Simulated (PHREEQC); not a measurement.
Part of a PHREEQC output (ion-association model, phreeqc.dat) (species under 1e-09 mol/kgw left out):

```
Initial solution 1.

-----------------------------Solution composition------------------------------

	Elements           Molality       Moles

	F                 5.920e-02   5.920e-02
	N(-3)             1.100e-02   1.100e-02
	Na                1.240e-02   1.240e-02
	Si                6.200e-03   6.200e-03

----------------------------Description of solution----------------------------

                                       pH  =   3.162      Charge balance
                                       pe  =   4.000
    Specific Conductance (µS/cm,  25°C)  = 2080
                        Density (g/cm³)  =   0.99826
                               Volume (L)  =   1.00353
                        Activity of water  =   0.999
                 Ionic strength (mol/kgw)  =   3.033e-02
                       Mass of water (kg)  =   1.000e+00
                 Total alkalinity (eq/kg)  =  -3.580e-02
                       Temperature (°C)  =  25.00
                  Electrical balance (eq)  =  -1.483e-11
 Percent error, 100*(Cat-|An|)/(Cat+|An|)  =  -0.00
                               Iterations  =  12
                                  Total H  = 1.110674e+02
                                  Total O  = 5.550622e+01

----------------------------Distribution of species----------------------------

                                               Log       Log       Log    mole V
   Species          Molality    Activity  Molality  Activity     Gamma  cm³/mol

   H+              7.888e-04   6.892e-04    -3.103    -3.162    -0.059      0.00
   H2O             5.551e+01   9.991e-01     1.744    -0.000     0.000     18.07
F             5.920e-02
   F-              1.131e-02   9.535e-03    -1.947    -2.021    -0.074     -1.18
   HF              9.787e-03   9.855e-03    -2.009    -2.006     0.003     12.50
   SiF6-2          6.200e-03   3.282e-03    -2.208    -2.484    -0.276     43.11
   HF2-            4.246e-04   3.606e-04    -3.372    -3.443    -0.071     22.20
   NaF             5.730e-05   5.771e-05    -4.242    -4.239     0.003      7.26
N(-3)         1.100e-02
   NH4+            1.100e-02   9.198e-03    -1.959    -2.036    -0.078     18.08
   NH3             7.553e-09   7.606e-09    -8.122    -8.119     0.003     24.42
Na            1.240e-02
   Na+             1.234e-02   1.052e-02    -1.909    -1.978    -0.070     -1.28
   NaF             5.730e-05   5.771e-05    -4.242    -4.239     0.003      7.26
Si            6.200e-03
   SiF6-2          6.200e-03   3.282e-03    -2.208    -2.484    -0.276     43.11
   H4SiO4          1.265e-08   1.274e-08    -7.898    -7.895     0.003     52.08

------------------------------Saturation indices-------------------------------

  Phase               SI** log IAP   log K(298 K,   1 atm)

  Chalcedony       -4.34     -7.89   -3.55  SiO2
  H2(g)           -14.37    -17.47   -3.10  H2
  H2O(g)           -1.50     -0.00    1.50  H2O
  NH3(g)           -9.92     -8.12    1.80  NH3
  O2(g)           -54.54    -57.43   -2.89  O2
  Quartz           -3.91     -7.89   -3.98  SiO2
  SiO2(a)          -5.18     -7.89   -2.71  SiO2

**For a gas, SI = log10(fugacity). Fugacity = pressure * phi / 1 atm.
  For ideal gases, phi = 1.
```

### Question
What share of the F does its main species hold, and what mean charge does dissolved F carry?

### Answer
SiF6-2 holds 63 % of the F; over all its species the charge per F is -0.41.

Precipitation was switched off in this run. SiF6-2 is the database's only silicon fluoride. Rows of some solids may be left out of the saturation table. The pe isn't typed and stays at its default of 4, so the indices of metals, sulfur and redox gases mean little. The printed conductance leaves out ions that have no diffusion coefficient in the database.
